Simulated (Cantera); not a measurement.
Source: NASA polynomial tables (part measured, part estimated), evaluated in Cantera. Values are per mole of reaction as written; species without (g) are pure solids or liquids, kept so even where they would boil at 1 bar.

Sr + O(g) → SrO, with ΔH° = -841.2 kJ and ΔS° = -160.5 J/K at 300 K.

Q: How far is the shortcut ΔG° ≈ ΔH°(300 K) − T·ΔS°(300 K) from the full temperature-dependent value at 575, 675, 775, 875, 975 K?

A: 
```tsv
T (K)	shortcut (kJ)	full (kJ)	difference (kJ)	difference in log10 K
575	-748.9	-748.8	-0.1	0.01
675	-732.9	-732.7	-0.2	0.01
775	-716.8	-716.6	-0.2	0.01
875	-700.7	-700.5	-0.2	0.01
975	-684.7	-684.5	-0.2	0.01
```
The shortcut ignores the heat-capacity change of the reaction.
